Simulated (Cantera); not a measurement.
Standard-state values (1 bar) from the NASA 1993 polynomials, evaluated with Cantera. Values are per mole of reaction as written; species without (g) are pure solids or liquids, kept so even where they would boil at 1 bar. TiC: taken at fixed stoichiometry.

### Question
Between 300 and 750 K, where is each reaction favourable under standard conditions?
- C + TiCl₃ ⇌ TiC + 3 Cl(g)
- 3 TiCl₄(g) + TiC ⇌ CCl₄(g) + 4 TiCl₂
- CCl₄(g) + TiC ⇌ 2 C + TiCl₄(g)

### Answer
- C + TiCl₃ ⇌ TiC + 3 Cl(g): ΔG° is 789 kJ at 300 K and 622 kJ at 750 K; it stays positive (K < 1). ΔH° is 900 kJ and ΔS° 371 J/K at 750 K.
- 3 TiCl₄(g) + TiC ⇌ CCl₄(g) + 4 TiCl₂: ΔG° is 445 kJ at 300 K and 627 kJ at 750 K; it stays positive (K < 1). ΔH° is 338 kJ and ΔS° -385 J/K at 750 K.
- CCl₄(g) + TiC ⇌ 2 C + TiCl₄(g): ΔG° is -493 kJ at 300 K and -505 kJ at 750 K; it stays negative (K > 1). ΔH° is -487 kJ and ΔS° 24 J/K at 750 K.
